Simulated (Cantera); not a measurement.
Source: NASA polynomial tables (part measured, part estimated), evaluated in Cantera. Values are per mole of reaction as written; species without (g) are pure solids or liquids, kept so even where they would boil at 1 bar.

N2(g) + 6 NH4Cl ⇌ 6 Cl(g) + 8 NH3(g)

```json
[
 {"T (K)": "300", "ΔH° (kJ)": "2247.4", "ΔS° (J/K)": "1771.0", "ΔG° (kJ)": "1716.1", "log10 K": "-298.79"},
 {"T (K)": "400", "ΔH° (kJ)": "…", "ΔS° (J/K)": "…", "ΔG° (kJ)": "…", "log10 K": "…"},
 {"T (K)": "425", "ΔH° (kJ)": "2225.1", "ΔS° (J/K)": "1709.9", "ΔG° (kJ)": "1498.4", "log10 K": "-184.16"},
 {"T (K)": "450", "ΔH° (kJ)": "2219.4", "ΔS° (J/K)": "1696.8", "ΔG° (kJ)": "1455.8", "log10 K": "-168.99"},
 {"T (K)": "475", "ΔH° (kJ)": "2192.3", "ΔS° (J/K)": "1637.7", "ΔG° (kJ)": "1414.4", "log10 K": "-155.54"},
 {"T (K)": "500", "ΔH° (kJ)": "…", "ΔS° (J/K)": "…", "ΔG° (kJ)": "…", "log10 K": "…"},
 {"T (K)": "525", "ΔH° (kJ)": "2187.3", "ΔS° (J/K)": "1627.6", "ΔG° (kJ)": "1332.8", "log10 K": "-132.60"},
 {"T (K)": "550", "ΔH° (kJ)": "…", "ΔS° (J/K)": "…", "ΔG° (kJ)": "…", "log10 K": "…"},
 {"T (K)": "575", "ΔH° (kJ)": "2181.2", "ΔS° (J/K)": "1616.6", "ΔG° (kJ)": "1251.7", "log10 K": "-113.70"},
 {"T (K)": "600", "ΔH° (kJ)": "2177.8", "ΔS° (J/K)": "1610.8", "ΔG° (kJ)": "1211.3", "log10 K": "-105.45"}
]
```

Problem. What belongs in the gaps?

Solution. 
- 400, ΔH° (kJ): 2230.4
- 400, ΔS° (J/K): 1722.8
- 400, ΔG° (kJ): 1541.3
- 400, log10 K: -201.27
- 500, ΔH° (kJ): 2189.9
- 500, ΔS° (J/K): 1632.7
- 500, ΔG° (kJ): 1373.5
- 500, log10 K: -143.49
- 550, ΔH° (kJ): 2184.4
- 550, ΔS° (J/K): 1622.2
- 550, ΔG° (kJ): 1292.2
- 550, log10 K: -122.72
